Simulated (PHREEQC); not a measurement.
PHREEQC input (ion-association model, phreeqc.dat):

```
SOLUTION 1
  temp 45
  units mmol/kgw
  pH 7 charge
  N(5) 6
  Pb 3
END
```

Output:

```
Initial solution 1.

-----------------------------Solution composition------------------------------

	Elements           Molality       Moles

	N(5)              6.000e-03   6.000e-03
	Pb                3.000e-03   3.000e-03

----------------------------Description of solution----------------------------

                                       pH  =   5.194      Charge balance
                                       pe  =   4.000
    Specific Conductance (µS/cm,  45°C)  = 1106
                        Density (g/cm³)  =   0.99106
                               Volume (L)  =   1.01003
                        Activity of water  =   1.000
                 Ionic strength (mol/kgw)  =   8.669e-03
                       Mass of water (kg)  =   1.000e+00
                 Total alkalinity (eq/kg)  =   1.553e-17
                       Temperature (°C)  =  45.00
                  Electrical balance (eq)  =   4.458e-15
 Percent error, 100*(Cat-|An|)/(Cat+|An|)  =   0.00
                               Iterations  =   8
                                  Total H  = 1.110124e+02
                                  Total O  = 5.552422e+01

----------------------------Distribution of species----------------------------

                                               Log       Log       Log    mole V
   Species          Molality    Activity  Molality  Activity     Gamma  cm³/mol

   H+              6.990e-06   6.396e-06    -5.156    -5.194    -0.039      0.00
   OH-             6.986e-09   6.306e-09    -8.156    -8.200    -0.044     -3.69
   H2O             5.551e+01   9.998e-01     1.744    -0.000     0.000     18.19
H(0)          4.797e-22
   H2              2.398e-22   2.403e-22   -21.620   -21.619     0.001     28.59
N(5)          6.000e-03
   NO3-            5.837e-03   5.261e-03    -2.234    -2.279    -0.045     30.99
   PbNO3+          1.628e-04   1.472e-04    -3.788    -3.832    -0.044     (0)
O(0)          0.000e+00
   O2              0.000e+00   0.000e+00   -43.094   -43.093     0.001     31.67
Pb            3.000e-03
   Pb+2            2.830e-03   1.892e-03    -2.548    -2.723    -0.175    -15.62
   PbNO3+          1.628e-04   1.472e-04    -3.788    -3.832    -0.044     (0)
   PbOH+           6.377e-06   5.767e-06    -5.195    -5.239    -0.044     (0)
   Pb2OH+3         6.042e-07   2.443e-07    -6.219    -6.612    -0.393     (0)
   Pb(OH)2         3.500e-10   3.507e-10    -9.456    -9.455     0.001     (0)
   Pb3(OH)4+2      1.327e-10   8.870e-11    -9.877   -10.052    -0.175     (0)
   Pb(OH)3-        6.961e-16   6.295e-16   -15.157   -15.201    -0.044     (0)
   Pb(OH)4-2       3.372e-22   2.254e-22   -21.472   -21.647    -0.175     (0)

------------------------------Saturation indices-------------------------------

  Phase               SI** log IAP   log K(318 K,   1 atm)

  H2(g)           -18.49    -21.62   -3.13  H2
  H2O(g)           -1.03     -0.00    1.03  H2O
  O2(g)           -40.08    -43.09   -3.01  O2
  Pb(OH)2           0.16      7.66    7.51  Pb(OH)2

**For a gas, SI = log10(fugacity). Fugacity = pressure * phi / 1 atm.
  For ideal gases, phi = 1.
```

This is a speciation only: nothing precipitates in the calculation. Saturation is exceeded, for instance for Pb(OH)2; the values hold only as long as no solid forms. Constants without temperature data keep their 25 °C values here. Rows of some solids may be left out of the saturation table. The pe isn't typed and stays at its default of 4, so the indices of metals, sulfur and redox gases mean little. Solids whose constants lack an enthalpy keep their 25 °C log K in the table.
